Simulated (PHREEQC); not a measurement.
0.18 mol of Quartz (SiO2) reacts with 1 kg of water at 40 °C by the database's rate law, with 40 m² per mol, salt factor 1. Oxygen alone is held at its pressure in air (log pO2 = -0.68). CO2 from the air is kept out. Nothing may precipitate in this run.

Computed with PHREEQC (ion-association model, phreeqc.dat).

Q: Predict SI of Quartz at time (s) = 14300, 22600, 226000, 2260000, 5680000.

A: 
| time (s) | SI of Quartz |
|---|---|
| 14300 | -4.15 |
| 22600 | -3.96 |
| 226000 | -2.96 |
| 2260000 | -1.96 |
| 5680000 | -1.56 |

Complexes and solids missing from the database can't appear. At this temperature some constants are extrapolated from 25 °C, and those without enthalpy data are left unchanged.
